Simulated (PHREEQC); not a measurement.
Predominance of Mn at 25 °C: total Mn 2e-05 mol/kgw, C(4) 0.0042, in an inert sodium salt; pH is set by adding NaOH or an inert acid, and the ionic strength runs from 0.023 to 0.17 mol/kgw over the map. No CO2 enters from the air. The second axis is pe, inside the stability field of water, with full redox equilibrium; C(-4) is shut off. Solids allowed: Rhodochrosite, Pyrochroite, Pyrolusite, Manganite, Hausmannite, Bixbyite. Others were left out.  Each point names the form that holds most of the Mn.

All values are PHREEQC results (ion-association model, wateq4f.dat), not measurements.

Problem. Which form predominates at each of these points? (1) pH 12, pe 0.5 (Eh 0.03 V); (2) pH 13, pe -7 (Eh -0.41 V); (3) pH 2, pe 2 (Eh 0.12 V); (4) pH 13, pe -1 (Eh -0.06 V); (5) pH 9, pe 2 (Eh 0.12 V); (6) pH 10, pe -1 (Eh -0.06 V).

Solution. (1) Hausmannite (solid); (2) Pyrochroite (solid); (3) Mn+2; (4) Hausmannite (solid); (5) Rhodochrosite (solid); (6) Rhodochrosite (solid).

Phases and species missing from the database can't appear, and slow reactions may keep a real system off this map.
